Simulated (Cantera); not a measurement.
Mixture: C2H4 : O2 : N2 = 1 : 2.5 : 14 (molar parts), equivalence ratio 1.2, at 1000000 Pa, adiabatic and at constant pressure. Ignition delay is the time to a rise of 400 K.

Computed with Cantera and GRI-Mech 3.0 (53 species, 325 reactions). GRI-Mech 3.0 was tuned for natural gas; its chemistry of ethylene as a main component is partial and can be far from experiment.

Q: What does this change do: O2 2.5 to 3.2 parts?

A: 
```
quantity                                               before      after
--------------------------------------------------  ---------  ---------
delay at 1173 K                                       2.26 ms    2.02 ms
delay at 1323 K                                       67.6 µs    64.4 µs
delay at 1473 K                                       7.96 µs    7.59 µs
delay at 1623 K                                       3.29 µs    3.07 µs
delay at 1773 K                                       1.90 µs    1.75 µs
apparent activation energy between 1623 and 1773 K  87 kJ/mol  90 kJ/mol
```
